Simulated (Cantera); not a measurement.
What does this Cantera script print?

```python
import numpy as np
import cantera as ct

gas_names = """
    O Pb CL
""".split()
cond_names = """
    PbO(rd) PbO(yw) PbO(L) PbCL2(s) PbCL2(L)
""".split()


def load(file, names, dense=False):
    # The tables refer to 1 bar. Condensed volumes are neglected.
    table = {s.name: s for s in ct.Species.list_from_file(file)}
    out = []
    for n in names:
        d = dict(table[n].input_data)
        d["thermo"] = dict(d["thermo"], **{"reference-pressure": 1e5})
        if dense:
            d["equation-of-state"] = {"model": "constant-volume", "density": "1e6 g/cm^3"}
        out.append(ct.Species.from_dict(d))
    return out


species = {s.name: s for s in load("nasa_gas.yaml", gas_names) + load("nasa_condensed.yaml", cond_names)}
# Each term lists the table entries of one substance; the one whose range holds T is used.
reactions = {
    'O(g) + Pb(g) = PbO':
        [(-1, ['O']), (-1, ['Pb']), (1, ['PbO(rd)', 'PbO(yw)', 'PbO(L)'])],
    'PbO + 2 Cl(g) = O(g) + PbCl2':
        [(-1, ['PbO(rd)', 'PbO(yw)', 'PbO(L)']), (-2, ['CL']), (1, ['O']), (1, ['PbCL2(s)', 'PbCL2(L)'])],
}


def pick(names, T):
    return next(species[n] for n in names if species[n].thermo.min_temp <= T <= species[n].thermo.max_temp)


results = []
for label, terms in reactions.items():
    print(label)
    print("     T/K   dH/kJ  dS/(J/K)   dG/kJ   log10 K")
    for T in [300, 473, 623, 773, 923, 1073, 1223]:
        used = [(nu, pick(names, T)) for nu, names in terms]
        dH = sum(nu * s.thermo.h(T) for nu, s in used) / 1e6
        dS = sum(nu * s.thermo.s(T) for nu, s in used) / 1e3
        dG = dH - T * dS / 1e3
        logK = -dG * 1e6 / (ct.gas_constant * T * np.log(10))
        results.append((label, T, dH, dS, dG, logK, [s.name for _, s in used]))
        print(f"{T:8g} {dH:8.1f} {dS:8.1f} {dG:8.1f} {logK:8.2f}")
```

Output:

```
O(g) + Pb(g) = PbO
     T/K   dH/kJ  dS/(J/K)   dG/kJ   log10 K
     300   -663.8   -270.1   -582.8   101.46
     473   -662.5   -266.9   -536.3    59.22
     623   -660.6   -263.5   -496.5    41.63
     773   -658.3   -260.1   -457.2    30.90
     923   -656.2   -257.6   -418.4    23.68
    1073   -653.8   -255.2   -379.9    18.50
    1223   -625.3   -230.6   -343.2    14.66
PbO + 2 Cl(g) = O(g) + PbCl2
     T/K   dH/kJ  dS/(J/K)   dG/kJ   log10 K
     300   -133.4    -99.6   -103.5    18.03
     473   -132.2    -96.4    -86.6     9.57
     623   -131.4    -94.8    -72.3     6.06
     773   -130.4    -93.4    -58.2     3.93
     923   -103.7    -59.5    -48.8     2.76
    1073    -99.2    -54.9    -40.2     1.96
    1223   -120.7    -73.5    -30.9     1.32
```

Cantera with NASA thermochemical tables; ideal gases at 1 bar, condensed phases pure. Condensed species are held in their standard states even where they would react or evaporate.
